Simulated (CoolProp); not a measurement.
A single-stage vapour-compression cycle with the fluid: evaporating at 320.15 K (dew point), condensing at 390.15 K (bubble point), superheat 8 K, subcooling 8 K, compressor efficiency 0.85, no pressure losses. The same conditions are run with several fluids, on thermodynamics alone (safety and materials aside).

Values from CoolProp's reference Helmholtz-energy equation of state of each fluid (isobutene: Lemmon 2005; cyclopentane: Gedanitz 2015; R21: Platzer 1990; n-pentane: Thol 2019; 1-butene: Lemmon 2005; isohexane: Lemmon 2006). The equations of Platzer and Polt are older, rougher fits.

**Question.** Rank isobutene, cyclopentane, R21, n-pentane, 1-butene, isohexane by cooling COP, highest first.

**Answer.** cyclopentane (3.13), R21 (3.03), isohexane (2.77), n-pentane (2.75), 1-butene (2.52), isobutene (2.46)

```csv
fluid,pressure ratio,discharge temperature (K),refrigerating effect (kJ/kg),volumetric capacity (kJ/m³)
isobutene,4.43,395.7,176,2330
cyclopentane,6.50,395.3,272,677
R21,5.11,424.4,152,2260
n-pentane,5.89,390.1,202,817
1-butene,4.43,397.1,182,2340
isohexane,7.05,390.2,191,407
```

The compression ends wet for: n-pentane; isohexane.
